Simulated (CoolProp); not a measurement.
Isopentane at 298.15 K and 0.0653 MPa is compressed adiabatically to 0.456 MPa with isentropic efficiency 0.75. Each further row changes one setting.

Model: reference Helmholtz-energy equation of state, Lemmon 2006, in CoolProp. It is a short technical equation, of lower accuracy than the large ones.

| case | work (kJ/kg) | final temperature (K) | final phase | final density (kg/m³) |
|---|---|---|---|---|
| as stated | 88.8 | [?] | gas | [?] |
| efficiency 1 | 66.6 | [?] | [?] | [?] |
| efficiency 0.65 | [?] | [?] | gas | [?] |

### Question
Complete the blanks.

### Answer

- as stated, final temperature (K): 355.4
- as stated, final density (kg/m³): 12.7
- efficiency 1, final temperature (K): 353.0
- efficiency 1, final phase: two-phase, vapour fraction 0.942
- efficiency 1, final density (kg/m³): 13.6
- efficiency 0.65, work (kJ/kg): 102
- efficiency 0.65, final temperature (K): 362.0
- efficiency 0.65, final density (kg/m³): 12.3
